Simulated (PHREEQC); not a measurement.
# Buffer

Dissolve 0.0038 mol H3PO4, 0.0021 mol NaOH and 0.023 mol KCl per kg of water at 73 °C. Closed to the air; pH follows from the charge balance.

All values are PHREEQC results (ion-association model, phreeqc.dat), not measurements.

Each row changes one thing in this solution. Precipitation was switched off in this run.

```
case                                              pH  ionic strength (mol/kgw)  H2PO4- (mol/kgw)  HPO4-2 (mol/kgw)  KHPO4- (mol/kgw)  NaHPO4- (mol/kgw)  SI of Sylvite (KCl)  SI of Halite (NaCl)
----------------------------------------------  ----  ------------------------  ----------------  ----------------  ----------------  -----------------  -------------------  -------------------
as made                                         3.02                    0.0262           0.00319           4.34e-7           9.94e-9           9.15e-10                -4.53                -6.07
temperature from 73 to 50 °C                    3.00                    0.0263           0.00326           3.65e-7           8.63e-9           7.95e-10                -4.44                -6.05
H3PO4 replaced by Na2HPO4 at the same molality  9.95                    0.0365           2.97e-6           0.00360                 …            3.19e-5                -4.56                -5.42
NaOH replaced by Na2S at the same molality      5.57                    0.0274           0.00362          0.000173           3.91e-6            7.21e-7                -4.54                -5.77
temperature from 73 to 40 °C                    2.98                    0.0263           0.00329           3.38e-7           8.08e-9                  …                -4.39                -6.04
NaOH replaced by Na2CO3 at the same molality    5.42                    0.0273           0.00367          0.000126           2.86e-6            5.27e-7                -4.54                -5.77
temperature from 73 to 45 °C                    2.99                    0.0263                 …           3.51e-7                 …           7.69e-10                -4.41                -6.04
```

Task: Some entries are withheld; supply them.

Result: 
- H3PO4 replaced by Na2HPO4 at the same molality, KHPO4- (mol/kgw): 7.49e-5
- temperature from 73 to 40 °C, NaHPO4- (mol/kgw): 7.44e-10
- temperature from 73 to 45 °C, H2PO4- (mol/kgw): 0.00327
- temperature from 73 to 45 °C, KHPO4- (mol/kgw): 8.35e-9

Species that the database lacks are ignored. Away from 25 °C the constants follow the database's enthalpies or fits; those with neither stay at their 25 °C values.
